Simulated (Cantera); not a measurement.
A freely propagating, adiabatic, planar premixed flame of CH4 : O2 : N2 = 1 : 2.63 : 9.89 (molar parts), equivalence ratio 0.76, unburnt at 650 K and 30000 Pa; mixture-averaged transport, grid criteria slope 0.08 and curve 0.16, no radiation.

Model: GRI-Mech 3.0 (53 species, 325 reactions), integrated in Cantera. Burning velocities carry a grid error of a few per cent, more on coarse grids.

x: mole fraction of selected species; z is measured from the peak of heat release.

| z (mm) | T (K) | u (m/s) | x CH4 | x O2 | x NO2 | x CH2O | x H2O2 | x NO |
|---|---|---|---|---|---|---|---|---|
| -3.01 | 650 | 1.66 | 0.0739 | 0.194 | <1e-8 | 1.36e-7 | <1e-8 | <1e-8 |
| -2.00 | 651 | 1.66 | 0.0738 | 0.194 | <1e-8 | 2.02e-6 | 7.76e-8 | <1e-8 |
| -1.50 | 654 | 1.67 | 0.0734 | 0.194 | <1e-8 | 1.03e-5 | 3.39e-7 | <1e-8 |
| -1.00 | 684 | 1.76 | 0.0713 | 0.191 | <1e-8 | 7.09e-5 | 1.56e-6 | 2.26e-8 |
| -0.501 | 933 | 2.42 | 0.0551 | 0.171 | <1e-8 | 0.000448 | 3.84e-6 | 2.97e-7 |
| -0.250 | 1262 | 3.31 | 0.0324 | 0.140 | <1e-8 | 0.000885 | 4.41e-6 | 8.55e-7 |
| 0 | 1603 | 4.24 | 0.00911 | 0.0986 | <1e-8 | 0.000737 | 1.07e-6 | 2.03e-6 |
| 0.250 | 1750 | 4.63 | 0.000962 | 0.0729 | <1e-8 | 0.000148 | 2.64e-7 | 3.56e-6 |
| 0.501 | 1786 | 4.72 | 5.50e-5 | 0.0630 | <1e-8 | 1.00e-5 | 2.02e-7 | 4.70e-6 |
| 1.00 | 1822 | 4.79 | 2.33e-7 | 0.0572 | <1e-8 | 4.53e-8 | 1.82e-7 | 6.27e-6 |
| 2.00 | 1870 | 4.89 | <1e-8 | 0.0542 | <1e-8 | <1e-8 | 1.50e-7 | 8.91e-6 |
| 4.01 | 1932 | 5.04 | <1e-8 | 0.0524 | <1e-8 | <1e-8 | … | … |
| 8.02 | 2005 | 5.20 | <1e-8 | 0.0507 | <1e-8 | <1e-8 | … | … |

**Question.** Some entries are withheld; supply them.

**Answer.** 
- 4.01, x H2O2: 1.14e-7
- 4.01, x NO: 1.37e-5
- 8.02, x H2O2: 8.15e-8
- 8.02, x NO: 2.25e-5
